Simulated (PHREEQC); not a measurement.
0.12 g of hydrous ferric oxide (600 m²/g; 0.2 weak and 0.005 strong sites per Fe, Dzombak-Morel constants, diffuse double layer) in 1 kg of water with 0.3 mol/kgw of an inert sodium salt and 8.7e-06 mol NaAsO2, at 25 °C; the pH is set by adding NaOH or the inert anion's acid. The system is closed to oxygen. CO2 from the air is kept out. No solid was allowed to form.

Model: ion-association model, wateq4f.dat, run in PHREEQC.

Task: Predict surface charge σ (C/m²) at pH = 4.12, 5.62, 8.25.

Result: 
```json
[
 {"pH": "4.12", "surface charge σ (C/m²)": "0.335"},
 {"pH": "5.62", "surface charge σ (C/m²)": "0.193"},
 {"pH": "8.25", "surface charge σ (C/m²)": "-0.007"}
]
```

Complexes and solids missing from the database can't appear. The oxide is taken as insoluble; below pH 4 it would dissolve.
